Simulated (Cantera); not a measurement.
Standard-state values (1 bar) from the NASA 1993 polynomials, evaluated with Cantera. Values are per mole of reaction as written; species without (g) are pure solids or liquids, kept so even where they would boil at 1 bar.

Q: Between 450 and 700 K, where is each reaction favourable under standard conditions?
- 2 BN + 4 H2(g) + Cl2(g) ⇌ 2 NH4Cl + 2 B

A: 
- 2 BN + 4 H2(g) + Cl2(g) ⇌ 2 NH4Cl + 2 B: ΔG° is 130 kJ at 450 K and 266 kJ at 700 K; it stays positive (K < 1). ΔH° is -111 kJ and ΔS° -539 J/K at 700 K.
